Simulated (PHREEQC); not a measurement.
Make-up at 72 °C: 0.00098 mol/kgw K2CO3, 0.0004 mol/kgw Fe(NO3)3 and 0.0023 mol/kgw H3BO3. Closed to the air; pH follows from the charge balance.

The numbers come from PHREEQC with the ion-association model, phreeqc.dat.

Give the saturation index SI = log(IAP/K) of Goethite (FeOOH), Hematite (Fe2O3), before anything precipitates. Which could form?

Goethite +9.05; Hematite +20.29. Supersaturated: Goethite, Hematite. (pH 6.89.)

Away from 25 °C the constants follow the database's enthalpies or fits; those with neither stay at their 25 °C values.
